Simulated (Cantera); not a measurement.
**Stirred combustor or abatement burner**

A perfectly stirred reactor is fed with 3.55 % C₂H₆, 14.0 % O₂, 82.5 % N₂, equivalence ratio 0.89, at 10.9 atm; it is adiabatic with a 648 K inlet, and is followed from long to short residence time, starting on the burning branch (τ in s: 0.031, 0.016, 0.0084, 0.0044, 0.0023, 0.0012, 0.00061, 0.00032, 0.00017, 8.6e-05, 4.5e-05).

Cantera simulation using GRI-Mech 3.0 (53 species, 325 reactions); the numbers are that mechanism's predictions, not measurements.

```json
[
 {"τ (s)": "0.031", "T (K)": "1998", "x C₂H₆": "4.66e-7", "x O₂": "0.0151", "x C₂H₂": "3.20e-6", "x CO": "0.000540", "x C₂H₄": "1.57e-6", "x C₂H": "4.06e-9"},
 {"τ (s)": "0.016", "T (K)": "1995", "x C₂H₆": "8.29e-7", "x O₂": "0.0152", "x C₂H₂": "4.99e-6", "x CO": "0.000753", "x C₂H₄": "2.75e-6", "x C₂H": "7.14e-9"},
 {"τ (s)": "0.0084", "T (K)": "1992", "x C₂H₆": "1.42e-6", "x O₂": "0.0154", "x C₂H₂": "7.33e-6", "x CO": "0.00107", "x C₂H₄": "4.63e-6", "x C₂H": "1.20e-8"},
 {"τ (s)": "0.0044", "T (K)": "1986", "x C₂H₆": "2.40e-6", "x O₂": "0.0157", "x C₂H₂": "1.04e-5", "x CO": "0.00155", "x C₂H₄": "7.58e-6", "x C₂H": "1.95e-8"},
 {"τ (s)": "0.0023", "T (K)": "1978", "x C₂H₆": "4.02e-6", "x O₂": "0.0161", "x C₂H₂": "1.41e-5", "x CO": "0.00223", "x C₂H₄": "1.21e-5", "x C₂H": "3.05e-8"},
 {"τ (s)": "0.0012", "T (K)": "1968", "x C₂H₆": "6.68e-6", "x O₂": "0.0167", "x C₂H₂": "1.87e-5", "x CO": "0.00322", "x C₂H₄": "1.88e-5", "x C₂H": "4.58e-8"},
 {"τ (s)": "0.00061", "T (K)": "1952", "x C₂H₆": "1.13e-5", "x O₂": "0.0175", "x C₂H₂": "2.43e-5", "x CO": "0.00465", "x C₂H₄": "2.88e-5", "x C₂H": "6.66e-8"},
 {"τ (s)": "0.00032", "T (K)": "1932", "x C₂H₆": "1.90e-5", "x O₂": "0.0187", "x C₂H₂": "3.07e-5", "x CO": "0.00655", "x C₂H₄": "4.24e-5", "x C₂H": "9.03e-8"},
 {"τ (s)": "0.00017", "T (K)": "1904", "x C₂H₆": "3.27e-5", "x O₂": "0.0204", "x C₂H₂": "3.87e-5", "x CO": "0.00916", "x C₂H₄": "6.22e-5", "x C₂H": "1.15e-7"},
 {"τ (s)": "8.6e-5", "T (K)": "1861", "x C₂H₆": "6.40e-5", "x O₂": "0.0234", "x C₂H₂": "5.29e-5", "x CO": "0.0135", "x C₂H₄": "0.000101", "x C₂H": "1.42e-7"},
 {"τ (s)": "4.5e-5", "T (K)": "648", "x C₂H₆": "0.0355", "x O₂": "0.140", "x C₂H₂": "<1e-12", "x CO": "<1e-12", "x C₂H₄": "<1e-12", "x C₂H": "<1e-12"}
]
```
x: mole fraction; the columns are a selection and need not sum to one.
